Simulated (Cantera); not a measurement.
Source: NASA polynomial tables (part measured, part estimated), evaluated in Cantera. Values are per mole of reaction as written; species without (g) are pure solids or liquids, kept so even where they would boil at 1 bar. VO: taken at fixed stoichiometry.

a) 2 Pb + O2(g) = 2 PbO
b) 0.8 Nb + O2(g) = 0.4 Nb2O5
c) 1.2 Ti + O2(g) = 0.4 Ti3O5
d) 2 V + O2(g) = 2 VO
e) Zr + O2(g) = ZrO2(g)

Problem. Order these by ΔG° at 2223 K, most negative first.

Solution. c (-606 kJ), d (-513 kJ), b (-398 kJ), e (-328 kJ), a (-62 kJ)
